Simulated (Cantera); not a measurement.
Feed: 1 mol acetone, 0.054 mol H₂O, equilibrated at 625 °C and 10000 Pa.

These are equilibrium values from Cantera (NASA tables, ideal gas, pure condensed phases), not measurements of a reactor. Candidate condensed phases: C, C₆H₆, C₇H₈, C₈H₁₈, H₂O; 110 gas species. The feed counts by its element totals alone. Rates play no part.

Base state: H₂ 0.729, CO 0.195, H₂O 0.0359, CO₂ 0.0223, CH₄ 0.0170 (mole fractions); condensed: C(graphite).

Question: What changes in the equilibrium state with this change: pressure from 10000 Pa to 17.0 Pa?

Answer: 
| species | before | after |
|---|---|---|
| H₂ | 0.729 | 0.743 |
| CO | 0.195 | 0.256 |
| H₂O | 0.0359 | 8.17e-5 |
| CO₂ | 0.0223 | 6.54e-5 |
| CH₄ | 0.0170 | 3.00e-5 |
| C(graphite), mol | 2.10 | 1.95 |

Question: What changes in the equilibrium state with this change: temperature from 625 °C to 450 °C?

Answer: 
```tsv
species	before	after
H₂	0.729	0.539
H₂O	0.0359	0.222
CH₄	0.0170	0.155
CO	0.195	0.0202
CO₂	0.0223	0.0637
C(graphite), mol	2.10	2.32
```

Question: What changes in the equilibrium state with this change: temperature from 625 °C to 852 °C?

Answer: 
```
species           before     after
----------------  ------  --------
H₂                 0.729     0.741
CO                 0.195     0.255
CH₄               0.0170   0.00159
H₂O               0.0359   0.00122
CO₂               0.0223  0.000381
C(graphite), mol    2.10      1.95
```
